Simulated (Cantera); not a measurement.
Input: 1 mol C₂H₂, 0.56 mol O₂, 14 mol N₂, 5.4 mol H₂, equilibrated at 1.00 bar.

Method: chemical equilibrium by Gibbs-energy minimisation in Cantera with the NASA 1993 tables (ideal gas, pure condensed phases). Candidate condensed phases: C, C₆H₆, C₇H₈, C₈H₁₈, H₂O; 136 gas species. Kinetics and transport are ignored. All values below are at 673 K.

Base state: N₂ 0.754, CH₄ 0.103, H₂ 0.0856, H₂O 0.0521, CO₂ 0.00387, CO 0.000519, NH₃ 0.000292 (mole fractions); condensed: gas only.

Q: What changes in the equilibrium state with this change: O₂ from 0.56 to 0.038 mol?

A: 
```csv
species,before,after
N₂,0.754,0.761
H₂,0.0856,0.126
CH₄,0.103,0.109
H₂O,0.0521,0.00411
CO₂,0.00387,5.43e-6
CO,0.000519,1.36e-5
NH₃,0.000292,0.000523
```

Q: What changes in the equilibrium state with this change: O₂ from 0.56 to 1.8 mol?

A: 
| species | before | after |
|---|---|---|
| N₂ | 0.754 | 0.711 |
| H₂O | 0.0521 | 0.118 |
| H₂ | 0.0856 | 0.0690 |
| CH₄ | 0.103 | 0.0686 |
| CO₂ | 0.00387 | 0.0314 |
| CO | 0.000519 | 0.00150 |
| NH₃ | 0.000292 | 0.000205 |
